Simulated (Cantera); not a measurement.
Input (Python, Cantera) and output of one run.

```python
import numpy as np
import cantera as ct

gas_names = """
    C CCL CCL2 CCL3 CCL4 CH CHCL CHCL3 CH2 CH2CL2 CH3 CH3CL CH4 C2 C2CL2 C2CL4 C2CL6 C2H C2HCL
    C2H2,acetylene C2H2,vinylidene C2H3,vinyl C2H4 C2H5 C2H6 C3 C3H3,propargyl C3H4,allene C3H4,propyne
    C3H4,cyclo- C3H5,allyl C3H6,propylene C3H6,cyclo- C3H7,n-propyl C3H7,i-propyl C3H8 C4 C4H2
    C4H4,1,3-cyclo- C4H6,butadiene C4H6,2-butyne C4H6,cyclo- C4H8,1-butene C4H8,cis2-buten
    C4H8,tr2-butene C4H8,isobutene C4H8,cyclo- C4H9,n-butyl C4H9,i-butyl C4H9,s-butyl C4H9,t-butyl
    C4H10,isobutane C4H10,n-butane C5 C5H6,1,3cyclo- C5H8,cyclo- C5H10,1-pentene C5H10,cyclo-
    C5H11,pentyl C5H11,t-pentyl C5H12,n-pentane C5H12,i-pentane CH3C(CH3)2CH3 C6H2 C6H5,phenyl C6H6
    C6H10,cyclo- C6H12,1-hexene C6H12,cyclo- C6H13,n-hexyl C7H7,benzyl C7H8 C7H14,1-heptene
    C7H15,n-heptyl C7H16,n-heptane C8H8,styrene C8H10,ethylbenz C8H16,1-octene C8H17,n-octyl
    C8H18,isooctane C8H18,n-octane C9H19,n-nonyl C10H8,naphthale C10H21,n-decyl C12H9,o-bipheny
    C12H10,bipheny CL CL2 H HCL H2 Si SiC SiC2 SiC4H12 SiCL SiCL2 SiCL3 SiCL4 SiH SiHCL3 SiH2 SiH2CL2
    SiH3 SiH3CL SiH4 Si2 Si2C Si3
""".split()
cond_names = """
    C(gr) C6H6(L) C7H8(L) C8H18(L),n-octa Si(cr) Si(L) SiC(b)
""".split()


def load(file, names, dense=False):
    # The tables refer to 1 bar. Condensed volumes are neglected.
    table = {s.name: s for s in ct.Species.list_from_file(file)}
    out = []
    for n in names:
        d = dict(table[n].input_data)
        d["thermo"] = dict(d["thermo"], **{"reference-pressure": 1e5})
        if dense:
            d["equation-of-state"] = {"model": "constant-volume", "density": "1e6 g/cm^3"}
        out.append(ct.Species.from_dict(d))
    return out


gas = ct.Solution(thermo="ideal-gas", species=load("nasa_gas.yaml", gas_names))
cond = {s.name: ct.Solution(thermo="fixed-stoichiometry", species=[s], name=s.name)
        for s in load("nasa_condensed.yaml", cond_names, dense=True)}
atoms = {
    'CH3SiCl3': {'C': 1, 'H': 3, 'Si': 1, 'CL': 3},
    'HCl': {'H': 1, 'CL': 1},
    'H2': {'H': 2},
}
top_T = {'C(gr)': 4500, 'SiC(b)': 3050}  # K; cautious upper limits of use, not melting points


def equilibrate(T, P, feed):
    n = {}
    for name, mol in feed.items():
        for a, k in atoms[name].items():
            n[a] = n.get(a, 0.0) + k * mol
    gas.TPX = T, P, n
    mass = sum(n.values()) * gas.mean_molecular_weight
    gas.equilibrate("TP")
    valid = [c for c in cond.values() if c.min_temp <= T <= top_T.get(c.name, c.max_temp)]
    mix = ct.Mixture([(gas, mass / gas.mean_molecular_weight)] + [(c, 0.0) for c in valid])
    mix.T, mix.P = T, P
    mix.equilibrate("TP", solver="vcs", rtol=1e-11, max_steps=5000)
    return mix


results = []
P = 660  # Pa
for T in [1050, 1125, 1200, 1275, 1350, 1425, 1500, 1575, 1650, 1725]:
    for m in [46, 64, 89, 120, 170, 240, 340, 470, 660, 920, 1300]:
        feed = {'CH3SiCl3': 1, 'HCl': 0.029, 'H2': m}  # mol
        mix = equilibrate(T, P, feed)
        results.append((T, P, feed, dict(zip(mix.species_names, mix.species_moles))))

for T, P, feed, n in results:
    print(f"{T:7g} {feed['H2']:10.4g}  " + (" + ".join(c for c in cond_names if n.get(c, 0) > 1e-12) or "gas only"))
```

Result:

```
   1050         46  SiC(b)
   1050         64  SiC(b)
   1050         89  SiC(b)
   1050        120  SiC(b)
   1050        170  SiC(b)
   1050        240  SiC(b)
   1050        340  SiC(b)
   1050        470  SiC(b)
   1050        660  SiC(b)
   1050        920  SiC(b)
   1050       1300  SiC(b)
   1125         46  SiC(b)
   1125         64  SiC(b)
   1125         89  SiC(b)
   1125        120  SiC(b)
   1125        170  SiC(b)
   1125        240  SiC(b)
   1125        340  SiC(b)
   1125        470  SiC(b)
   1125        660  SiC(b)
   1125        920  SiC(b)
   1125       1300  SiC(b)
   1200         46  SiC(b)
   1200         64  SiC(b)
   1200         89  SiC(b)
   1200        120  SiC(b)
   1200        170  SiC(b)
   1200        240  SiC(b)
   1200        340  SiC(b)
   1200        470  SiC(b)
   1200        660  SiC(b)
   1200        920  SiC(b)
   1200       1300  SiC(b)
   1275         46  SiC(b)
   1275         64  SiC(b)
   1275         89  SiC(b)
   1275        120  SiC(b)
   1275        170  SiC(b)
   1275        240  SiC(b)
   1275        340  SiC(b)
   1275        470  SiC(b)
   1275        660  SiC(b)
   1275        920  SiC(b)
   1275       1300  SiC(b)
   1350         46  C(gr) + SiC(b)
   1350         64  SiC(b)
   1350         89  SiC(b)
   1350        120  SiC(b)
   1350        170  SiC(b)
   1350        240  SiC(b)
   1350        340  SiC(b)
   1350        470  SiC(b)
   1350        660  SiC(b)
   1350        920  SiC(b)
   1350       1300  SiC(b)
   1425         46  C(gr) + SiC(b)
   1425         64  C(gr) + SiC(b)
   1425         89  SiC(b)
   1425        120  SiC(b)
   1425        170  SiC(b)
   1425        240  SiC(b)
   1425        340  SiC(b)
   1425        470  SiC(b)
   1425        660  SiC(b)
   1425        920  SiC(b)
   1425       1300  SiC(b)
   1500         46  C(gr) + SiC(b)
   1500         64  C(gr) + SiC(b)
   1500         89  SiC(b)
   1500        120  SiC(b)
   1500        170  SiC(b)
   1500        240  SiC(b)
   1500        340  SiC(b)
   1500        470  SiC(b)
   1500        660  SiC(b)
   1500        920  SiC(b)
   1500       1300  SiC(b)
   1575         46  C(gr) + SiC(b)
   1575         64  C(gr) + SiC(b)
   1575         89  SiC(b)
   1575        120  SiC(b)
   1575        170  SiC(b)
   1575        240  SiC(b)
   1575        340  SiC(b)
   1575        470  SiC(b)
   1575        660  SiC(b)
   1575        920  SiC(b)
   1575       1300  SiC(b)
   1650         46  C(gr) + SiC(b)
   1650         64  SiC(b)
   1650         89  SiC(b)
   1650        120  SiC(b)
   1650        170  SiC(b)
   1650        240  SiC(b)
   1650        340  SiC(b)
   1650        470  SiC(b)
   1650        660  SiC(b)
   1650        920  SiC(b)
   1650       1300  SiC(b)
   1725         46  C(gr) + SiC(b)
   1725         64  SiC(b)
   1725         89  SiC(b)
   1725        120  SiC(b)
   1725        170  SiC(b)
   1725        240  SiC(b)
   1725        340  SiC(b)
   1725        470  SiC(b)
   1725        660  SiC(b)
   1725        920  SiC(b)
   1725       1300  SiC(b)
```

Equilibrium computed with Cantera from the NASA thermochemical tables; the gas is ideal and each condensed phase is pure. The feed counts by its element totals alone. The tables' values for SiCl3 are old estimates.
